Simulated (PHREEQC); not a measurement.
Part of a PHREEQC output (ion-association model, phreeqc.dat) (species under 1e-09 mol/kgw left out):

```
Initial solution 1.

-----------------------------Solution composition------------------------------

	Elements           Molality       Moles

	N(5)              1.025e-02   1.025e-02
	Pb                4.700e-03   4.700e-03

----------------------------Description of solution----------------------------

                                       pH  =   3.115      Charge balance
                                       pe  =   4.000
    Specific Conductance (µS/cm,  25°C)  = 1440
                        Density (g/cm³)  =   0.99842
                               Volume (L)  =   1.00319
                        Activity of water  =   1.000
                 Ionic strength (mol/kgw)  =   1.418e-02
                       Mass of water (kg)  =   1.000e+00
                 Total alkalinity (eq/kg)  =  -8.500e-04
                       Temperature (°C)  =  25.00
                  Electrical balance (eq)  =   6.806e-11
 Percent error, 100*(Cat-|An|)/(Cat+|An|)  =   0.00
                               Iterations  =   9
                                  Total H  = 1.110133e+02
                                  Total O  = 5.553697e+01

----------------------------Distribution of species----------------------------

                                               Log       Log       Log    mole V
   Species          Molality    Activity  Molality  Activity     Gamma  cm³/mol

   H+              8.501e-04   7.666e-04    -3.071    -3.115    -0.045      0.00
   H2O             5.551e+01   9.997e-01     1.744    -0.000     0.000     18.07
N(5)          1.025e-02
   NO3-            9.863e-03   8.703e-03    -2.006    -2.060    -0.054     29.57
   PbNO3+          3.873e-04   3.436e-04    -3.412    -3.464    -0.052     (0)
Pb            4.700e-03
   Pb+2            4.313e-03   2.669e-03    -2.365    -2.574    -0.208    -15.28
   PbNO3+          3.873e-04   3.436e-04    -3.412    -3.464    -0.052     (0)
   PbOH+           7.652e-08   6.787e-08    -7.116    -7.168    -0.052     (0)
   Pb2OH+3         1.194e-08   4.056e-09    -7.923    -8.392    -0.469     (0)

------------------------------Saturation indices-------------------------------

  Phase               SI** log IAP   log K(298 K,   1 atm)

  H2(g)           -14.28    -17.38   -3.10  H2
  H2O(g)           -1.50     -0.00    1.50  H2O
  O2(g)           -54.73    -57.62   -2.89  O2
  Pb(OH)2          -4.49      3.66    8.15  Pb(OH)2

**For a gas, SI = log10(fugacity). Fugacity = pressure * phi / 1 atm.
  For ideal gases, phi = 1.
```

Q: What share of the Pb does its main species hold, and what mean charge does dissolved Pb carry?

A: Pb+2 holds 92 % of the Pb; over all its species the charge per Pb is 1.92.

Precipitation was switched off in this run. Complexes and solids missing from the database can't appear. Rows of some solids may be left out of the saturation table. The pe isn't typed and stays at its default of 4, so the indices of metals, sulfur and redox gases mean little.
